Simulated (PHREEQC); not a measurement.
## Alkaline etch or developer

Solution (50 °C): 26 mmol/kgw NaOH and 1.6 mmol/kgw K2SiO3. Closed to the air; pH follows from the charge balance.

Equilibrium calculation in PHREEQC: ion-association model, phreeqc.dat.

**Question.** Give the saturation index SI = log(IAP/K) of Quartz (SiO2), SiO2(a) (SiO2), Chalcedony (SiO2), before anything precipitates. Which could form?

**Answer.** Quartz -1.42; SiO2(a) -2.54; Chalcedony -1.78. All of them are undersaturated. (pH 11.62.)

At this temperature some constants are extrapolated from 25 °C, and those without enthalpy data are left unchanged.

A positive SI says that a solid can form, not how fast.
